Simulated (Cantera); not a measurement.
Input (Python, Cantera) and output of one run.

```python
import numpy as np
import cantera as ct

gas_names = """
    N2 NO2
""".split()
cond_names = """
    Cr2O3(s) Cr2O3(L) CrN(s)
""".split()


# ... load() reads the species with a 1 bar reference pressure and builds the phases ...
species = {s.name: s for s in load("nasa_gas.yaml", gas_names) + load("nasa_condensed.yaml", cond_names)}
# Each term lists the table entries of one substance; the one whose range holds T is used.
reactions = {
    '7 N2(g) + 4 Cr2O3 = 8 CrN + 6 NO2(g)':
        [(-7, ['N2']), (-4, ['Cr2O3(s)', 'Cr2O3(L)']), (8, ['CrN(s)']), (6, ['NO2'])],
}


def pick(names, T):
    return next(species[n] for n in names if species[n].thermo.min_temp <= T <= species[n].thermo.max_temp)


results = []
for label, terms in reactions.items():
    print(label)
    print("     T/K   dH/kJ  dS/(J/K)   dG/kJ   log10 K")
    for T in [300, 523, 598, 673, 748, 823, 898, 973]:
        used = [(nu, pick(names, T)) for nu, names in terms]
        dH = sum(nu * s.thermo.h(T) for nu, s in used) / 1e6
        dS = sum(nu * s.thermo.s(T) for nu, s in used) / 1e3
        dG = dH - T * dS / 1e3
        logK = -dG * 1e6 / (ct.gas_constant * T * np.log(10))
        results.append((label, T, dH, dS, dG, logK, [s.name for _, s in used]))
        print(f"{T:8g} {dH:8.1f} {dS:8.1f} {dG:8.1f} {logK:8.2f}")
```

Result:

```
7 N2(g) + 4 Cr2O3 = 8 CrN + 6 NO2(g)
     T/K   dH/kJ  dS/(J/K)   dG/kJ   log10 K
     300   3807.1     77.9   3783.7  -658.79
     523   3800.9     61.6   3768.7  -376.40
     598   3800.1     60.1   3764.2  -328.79
     673   3799.5     59.2   3759.7  -291.80
     748   3799.1     58.6   3755.3  -262.24
     823   3798.9     58.4   3750.9  -238.06
     898   3799.0     58.4   3746.5  -217.92
     973   3799.2     58.7   3742.1  -200.89
```

Standard-state values (1 bar) from the NASA 1993 polynomials, evaluated with Cantera. Condensed species are held in their standard states even where they would react or evaporate.
